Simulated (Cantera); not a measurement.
A Cantera script and what it prints.

```python
import numpy as np
import cantera as ct

gas_names = [...]  # 123 gases of nasa_gas.yaml made of C, H, O, Si
cond_names = """
    C(gr) C6H6(L) C7H8(L) C8H18(L),n-octa H2O(s) H2O(L) Si(cr) Si(L) SiC(b) SiO2(Lqz) SiO2(hqz) SiO2(L)
""".split()


# ... load() reads the species with a 1 bar reference pressure and builds the phases ...
atoms = {
    'Si': {'Si': 1},
    'CO2': {'C': 1, 'O': 2},
    'H2': {'H': 2},
}
top_T = {'C(gr)': 4500, 'SiC(b)': 3050}  # K; cautious upper limits of use, not melting points


# ... equilibrate(T, P, feed) seeds the gas with the atoms and calls Mixture.equilibrate('TP', solver="vcs", rtol=1e-11, max_steps=5000) ...
results = []
P = 340  # Pa
for T in [1250, 1325, 1400, 1475, 1550, 1625, 1700, 1775, 1850, 1925, 2000, 2075]:
    for m in [0.046, 0.068, 0.1, 0.15, 0.23, 0.34, 0.51, 0.77, 1.2, 1.7]:
        feed = {'Si': 1, 'CO2': m, 'H2': 53}  # mol
        mix = equilibrate(T, P, feed)
        results.append((T, P, feed, dict(zip(mix.species_names, mix.species_moles))))

for T, P, feed, n in results:
    print(f"{T:7g} {feed['CO2']:10.4g}  " + (" + ".join(c for c in cond_names if n.get(c, 0) > 1e-12) or "gas only"))
```

It prints:

```
   1250      0.046  Si(cr) + SiC(b) + SiO2(hqz)
   1250      0.068  Si(cr) + SiC(b) + SiO2(hqz)
   1250        0.1  Si(cr) + SiC(b) + SiO2(hqz)
   1250       0.15  Si(cr) + SiC(b) + SiO2(hqz)
   1250       0.23  Si(cr) + SiC(b) + SiO2(hqz)
   1250       0.34  Si(cr) + SiC(b) + SiO2(hqz)
   1250       0.51  SiC(b) + SiO2(hqz)
   1250       0.77  SiC(b) + SiO2(hqz)
   1250        1.2  SiC(b) + SiO2(hqz)
   1250        1.7  SiC(b) + SiO2(hqz)
   1325      0.046  Si(cr) + SiC(b)
   1325      0.068  Si(cr) + SiC(b)
   1325        0.1  Si(cr) + SiC(b)
   1325       0.15  Si(cr) + SiC(b) + SiO2(hqz)
   1325       0.23  Si(cr) + SiC(b) + SiO2(hqz)
   1325       0.34  Si(cr) + SiC(b) + SiO2(hqz)
   1325       0.51  SiC(b) + SiO2(hqz)
   1325       0.77  SiC(b) + SiO2(hqz)
   1325        1.2  SiC(b) + SiO2(hqz)
   1325        1.7  SiC(b) + SiO2(hqz)
   1400      0.046  Si(cr) + SiC(b)
   1400      0.068  Si(cr) + SiC(b)
   1400        0.1  Si(cr) + SiC(b)
   1400       0.15  Si(cr) + SiC(b)
   1400       0.23  Si(cr) + SiC(b)
   1400       0.34  Si(cr) + SiC(b)
   1400       0.51  SiC(b) + SiO2(hqz)
   1400       0.77  SiC(b) + SiO2(hqz)
   1400        1.2  SiC(b) + SiO2(hqz)
   1400        1.7  SiC(b) + SiO2(hqz)
   1475      0.046  Si(cr) + SiC(b)
   1475      0.068  Si(cr) + SiC(b)
   1475        0.1  Si(cr) + SiC(b)
   1475       0.15  Si(cr) + SiC(b)
   1475       0.23  Si(cr) + SiC(b)
   1475       0.34  Si(cr) + SiC(b)
   1475       0.51  SiC(b)
   1475       0.77  SiC(b)
   1475        1.2  SiO2(hqz)
   1475        1.7  SiO2(hqz)
   1550      0.046  Si(cr) + SiC(b)
   1550      0.068  Si(cr) + SiC(b)
   1550        0.1  Si(cr) + SiC(b)
   1550       0.15  Si(cr) + SiC(b)
   1550       0.23  Si(cr) + SiC(b)
   1550       0.34  Si(cr) + SiC(b)
   1550       0.51  SiC(b)
   1550       0.77  SiC(b)
   1550        1.2  SiO2(hqz)
   1550        1.7  SiO2(hqz)
   1625      0.046  Si(cr) + SiC(b)
   1625      0.068  Si(cr) + SiC(b)
   1625        0.1  Si(cr) + SiC(b)
   1625       0.15  Si(cr) + SiC(b)
   1625       0.23  Si(cr) + SiC(b)
   1625       0.34  Si(cr) + SiC(b)
   1625       0.51  SiC(b)
   1625       0.77  SiC(b)
   1625        1.2  SiO2(hqz)
   1625        1.7  SiO2(hqz)
   1700      0.046  Si(L) + SiC(b)
   1700      0.068  Si(L) + SiC(b)
   1700        0.1  Si(L) + SiC(b)
   1700       0.15  Si(L) + SiC(b)
   1700       0.23  Si(L) + SiC(b)
   1700       0.34  Si(L) + SiC(b)
   1700       0.51  SiC(b)
   1700       0.77  SiC(b)
   1700        1.2  gas only
   1700        1.7  SiO2(L)
   1775      0.046  Si(L) + SiC(b)
   1775      0.068  Si(L) + SiC(b)
   1775        0.1  Si(L) + SiC(b)
   1775       0.15  Si(L) + SiC(b)
   1775       0.23  Si(L) + SiC(b)
   1775       0.34  Si(L) + SiC(b)
   1775       0.51  SiC(b)
   1775       0.77  SiC(b)
   1775        1.2  gas only
   1775        1.7  gas only
   1850      0.046  Si(L) + SiC(b)
   1850      0.068  Si(L) + SiC(b)
   1850        0.1  Si(L) + SiC(b)
   1850       0.15  Si(L) + SiC(b)
   1850       0.23  Si(L) + SiC(b)
   1850       0.34  Si(L) + SiC(b)
   1850       0.51  SiC(b)
   1850       0.77  SiC(b)
   1850        1.2  gas only
   1850        1.7  gas only
   1925      0.046  Si(L) + SiC(b)
   1925      0.068  Si(L) + SiC(b)
   1925        0.1  Si(L) + SiC(b)
   1925       0.15  Si(L) + SiC(b)
   1925       0.23  Si(L) + SiC(b)
   1925       0.34  SiC(b)
   1925       0.51  SiC(b)
   1925       0.77  SiC(b)
   1925        1.2  gas only
   1925        1.7  gas only
   2000      0.046  Si(L) + SiC(b)
   2000      0.068  Si(L) + SiC(b)
   2000        0.1  Si(L) + SiC(b)
   2000       0.15  SiC(b)
   2000       0.23  SiC(b)
   2000       0.34  SiC(b)
   2000       0.51  SiC(b)
   2000       0.77  gas only
   2000        1.2  gas only
   2000        1.7  gas only
   2075      0.046  gas only
   2075      0.068  gas only
   2075        0.1  gas only
   2075       0.15  gas only
   2075       0.23  gas only
   2075       0.34  gas only
   2075       0.51  gas only
   2075       0.77  gas only
   2075        1.2  gas only
   2075        1.7  gas only
```

These are equilibrium values from Cantera (NASA tables, ideal gas, pure condensed phases), not measurements of a reactor. Mutual solubility and eutectic melting of coexisting phases are not modelled. The tables hold silica as quartz up to 1696 K and as liquid above; real silica turns to tridymite and cristobalite and melts near 1996 K.
